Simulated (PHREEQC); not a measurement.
PHREEQC input (ion-association model, phreeqc.dat):

```
SOLUTION 1
  temp 10
  units mmol/kgw
  pH 7 charge
END
USE solution 1
INCREMENTAL_REACTIONS true
KINETICS 1
  Quartz
    -formula SiO2
    -m0 0.011
    -parms 46 1
  -steps 20000 11700 18500 29400 46400 74000 117000 185000 294000 464000 740000 1.17e+06 1.85e+06 2.94e+06 4.64e+06 7.4e+06
  -cvode true
EQUILIBRIUM_PHASES 1
  O2(g) -0.68 10
SELECTED_OUTPUT 1
  -reset false
  -pH true
  -pe true
  -ionic_strength true
  -water true
  -kinetic_reactants Quartz
  -totals Si
  -molalities H+ H4SiO4 OH- O2 H3SiO4- H2SiO4-2
  -saturation_indices Quartz SiO2(a)
PRINT
  -reset false
END
```

Selected output (columns that matter, 13 of 16 rows; time (s) added in front):

```
time (s)	pH	mu	Si	m_H+	m_H4SiO4	m_OH-	si_Quartz	si_SiO2(a)	dk_Quartz
20000	7.2657	5.4251e-08	3.0057e-11	5.4251e-08	3.0011e-11	5.4251e-08	-6.3097	-7.681	-3.0057e-11
31700	7.2657	5.4251e-08	4.764e-11	5.4251e-08	4.7568e-11	5.4251e-08	-6.1097	-7.481	-1.7583e-11
50200	7.2657	5.4251e-08	7.5443e-11	5.4251e-08	7.5328e-11	5.4251e-08	-5.91	-7.2814	-2.7803e-11
126000	7.2657	5.4251e-08	1.8936e-10	5.4251e-08	1.8907e-10	5.4251e-08	-5.5104	-6.8817	-6.9732e-11
200000	7.2657	5.4251e-08	3.0057e-10	5.4251e-08	3.0011e-10	5.4251e-08	-5.3097	-6.681	-1.1121e-10
317000	7.2657	5.4252e-08	4.764e-10	5.4251e-08	4.7568e-10	5.4251e-08	-5.1097	-6.481	-1.7583e-10
796000	7.2657	5.4252e-08	1.1963e-09	5.4252e-08	1.1944e-09	5.425e-08	-4.7098	-6.0812	-4.4183e-10
1.26e+06	7.2657	5.4253e-08	1.8936e-09	5.4253e-08	1.8907e-09	5.425e-08	-4.5104	-5.8817	-6.973e-10
2e+06	7.2657	5.4253e-08	3.0056e-09	5.4253e-08	3.001e-09	5.4249e-08	-4.3097	-5.6811	-1.1121e-09
3.17e+06	7.2657	5.4255e-08	4.7638e-09	5.4255e-08	4.7565e-09	5.4247e-08	-4.1097	-5.481	-1.7582e-09
5.02e+06	7.2657	5.4257e-08	7.5437e-09	5.4257e-08	7.5322e-09	5.4245e-08	-3.9101	-5.2814	-2.7799e-09
1.26e+07	7.2656	5.4266e-08	1.8932e-08	5.4266e-08	1.8903e-08	5.4237e-08	-3.5105	-4.8818	-6.9709e-09
2e+07	7.2655	5.4274e-08	3.0047e-08	5.4274e-08	3.0001e-08	5.4228e-08	-3.3099	-4.6812	-1.1115e-08
```

Constants without temperature data keep their 25 °C values here.
